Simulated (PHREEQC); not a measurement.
Part of a PHREEQC output (ion-association model, phreeqc.dat) (species under 1e-09 mol/kgw left out):

```
Initial solution 1.

-----------------------------Solution composition------------------------------

	Elements           Molality       Moles

	S(6)              4.600e-04   4.600e-04

----------------------------Description of solution----------------------------

                                       pH  =   3.063      Charge balance
                                       pe  =   4.000
    Specific Conductance (µS/cm,   6°C)  = 225
                        Density (g/cm³)  =   0.99998
                               Volume (L)  =   1.00007
                        Activity of water  =   1.000
                 Ionic strength (mol/kgw)  =   1.335e-03
                       Mass of water (kg)  =   1.000e+00
                 Total alkalinity (eq/kg)  =  -9.200e-04
                       Temperature (°C)  =   6.00
                  Electrical balance (eq)  =  -1.626e-18
 Percent error, 100*(Cat-|An|)/(Cat+|An|)  =  -0.00
                               Iterations  =   6
                                  Total H  = 1.110134e+02
                                  Total O  = 5.550806e+01

----------------------------Distribution of species----------------------------

                                               Log       Log       Log    mole V
   Species          Molality    Activity  Molality  Activity     Gamma  cm³/mol

   H+              8.976e-04   8.645e-04    -3.047    -3.063    -0.016      0.00
   H2O             5.551e+01   1.000e+00     1.744    -0.000     0.000     18.02
S(6)          4.600e-04
   SO4-2           4.376e-04   3.739e-04    -3.359    -3.427    -0.068     10.62
   HSO4-           2.237e-05   2.150e-05    -4.650    -4.668    -0.017     38.35

------------------------------Saturation indices-------------------------------

  Phase               SI** log IAP   log K(279 K,   1 atm)

  H2(g)           -14.15    -17.19   -3.04  H2
  H2O(g)           -2.03     -0.00    2.03  H2O
  O2(g)           -61.83    -64.55   -2.73  O2

**For a gas, SI = log10(fugacity). Fugacity = pressure * phi / 1 atm.
  For ideal gases, phi = 1.
```

Task: What share of the S does its main species hold, and what mean charge does dissolved S carry?

Result: SO4-2 holds 95 % of the S; over all its species the charge per S is -1.95.

No solid was allowed to form. Complexes and solids missing from the database can't appear. Constants without temperature data keep their 25 °C values here. Rows of some solids may be left out of the saturation table. The pe isn't typed and stays at its default of 4, so the indices of metals, sulfur and redox gases mean little. Solids whose constants lack an enthalpy keep their 25 °C log K in the table.
